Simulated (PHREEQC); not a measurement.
0.43 g of hydrous ferric oxide (600 m²/g; 0.2 weak and 0.005 strong sites per Fe, Dzombak-Morel constants, diffuse double layer) in 1 kg of water with 0.001 mol/kgw of an inert sodium salt and 2e-06 mol CuCl2 and 0.00028 mol MnCl2, at 25 °C; the pH is set by adding NaOH or the inert anion's acid. The system is closed to oxygen. The system is closed to CO2. Nothing may precipitate in this run.

Base run: PHREEQC, ion-association model, wateq4f.dat. Each further column changes one thing. The table gives Cu sorbed (%).

| pH | base | no electrostatic term (-no_edl) | background salt from 0.001 to 0.0001 mol/kgw | oxide from 0.43 to 2.1 g/kgw |
|---|---|---|---|---|
| 4 | 3.7 | 8.5 | 3.4 | 16.4 |
| 4.38 | 14.8 | 34.5 | 13.6 | 47.0 |
| 5.12 | 76.9 | 93.5 | 75.6 | 94.5 |
| 5.5 | 93.8 | 98.5 | 93.5 | 98.7 |
| 5.88 | 98.4 | 99.5 | 98.3 | 99.7 |
| 6.62 | 99.7 | 99.9 | 99.7 | 100.0 |
| 7 | 99.8 | 100.0 | 99.8 | 100.0 |
| 7.38 | 99.8 | 100.0 | 99.8 | 100.0 |
| 8.12 | 99.5 | 99.9 | 99.5 | 100.0 |
| 8.5 | 99.3 | 99.7 | 99.3 | 100.0 |
| 8.88 | 99.2 | 99.0 | 99.2 | 100.0 |
| 9.62 | 99.1 | 84.8 | 99.1 | 100.0 |
| 10 | 99.1 | 51.9 | 99.1 | 100.0 |

The database's constant for dissolved Cu(OH)2 is higher than later reviews accept.
